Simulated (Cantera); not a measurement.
Cantera run:

```python
import numpy as np
import cantera as ct

gas_names = """
    HCL F2 CL2
""".split()
cond_names = """
    K(cr) K(L) KHF2(a) KHF2(b) KHF2(L)
""".split()


# ... load() reads the species with a 1 bar reference pressure and builds the phases ...
species = {s.name: s for s in load("nasa_gas.yaml", gas_names) + load("nasa_condensed.yaml", cond_names)}
# Each term lists the table entries of one substance; the one whose range holds T is used.
reactions = {
    '2 HCl(g) + 2 F2(g) + 2 K = 2 KHF2 + Cl2(g)':
        [(-2, ['HCL']), (-2, ['F2']), (-2, ['K(cr)', 'K(L)']), (2, ['KHF2(a)', 'KHF2(b)', 'KHF2(L)']), (1, ['CL2'])],
}


def pick(names, T):
    return next(species[n] for n in names if species[n].thermo.min_temp <= T <= species[n].thermo.max_temp)


results = []
for label, terms in reactions.items():
    print(label)
    print("     T/K   dH/kJ  dS/(J/K)   dG/kJ   log10 K")
    for T in [350, 500, 650, 800, 950, 1100, 1250, 1400]:
        used = [(nu, pick(names, T)) for nu, names in terms]
        dH = sum(nu * s.thermo.h(T) for nu, s in used) / 1e6
        dS = sum(nu * s.thermo.s(T) for nu, s in used) / 1e3
        dG = dH - T * dS / 1e3
        logK = -dG * 1e6 / (ct.gas_constant * T * np.log(10))
        results.append((label, T, dH, dS, dG, logK, [s.name for _, s in used]))
        print(f"{T:8g} {dH:8.1f} {dS:8.1f} {dG:8.1f} {logK:8.2f}")
```

It prints:

```
2 HCl(g) + 2 F2(g) + 2 K = 2 KHF2 + Cl2(g)
     T/K   dH/kJ  dS/(J/K)   dG/kJ   log10 K
     350  -1682.0   -489.5  -1510.7   225.46
     500  -1655.5   -432.4  -1439.3   150.36
     650  -1634.0   -392.0  -1379.2   110.83
     800  -1625.9   -380.8  -1321.3    86.27
     950  -1618.2   -371.9  -1264.8    69.54
    1100  -1611.1   -365.1  -1209.6    57.44
    1250  -1605.0   -359.8  -1155.2    48.27
    1400  -1599.8   -355.9  -1101.6    41.10
```

Standard-state values (1 bar) from the NASA 1993 polynomials, evaluated with Cantera. Condensed species are held in their standard states even where they would react or evaporate.
